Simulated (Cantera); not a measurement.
Cantera with NASA thermochemical tables; ideal gases at 1 bar, condensed phases pure. Values are per mole of reaction as written; species without (g) are pure solids or liquids, kept so even where they would boil at 1 bar. VO: taken at fixed stoichiometry.

### Question
Between 300 and 2348 K, where is each reaction favourable under standard conditions?
- V2O5 + 5 H2O(g) → 5 H2O2(g) + 2 V
- H2O2(g) + 4 VO → H2(g) + 2 V2O3
- 3 V + 2 O3(g) → 3 VO2(g)

### Answer
- V2O5 + 5 H2O(g) → 5 H2O2(g) + 2 V: ΔG° is 2031 kJ at 300 K and 1880 kJ at 2348 K; it stays positive (K < 1). ΔH° is 2032 kJ and ΔS° 64 J/K at 2348 K.
- H2O2(g) + 4 VO → H2(g) + 2 V2O3: ΔG° is -555 kJ at 300 K and -427 kJ at 2348 K; it stays negative (K > 1). ΔH° is -535 kJ and ΔS° -46 J/K at 2348 K.
- 3 V + 2 O3(g) → 3 VO2(g): ΔG° is -1051 kJ at 300 K and -1431 kJ at 2348 K; it stays negative (K > 1). ΔH° is -1160 kJ and ΔS° 115 J/K at 2348 K.
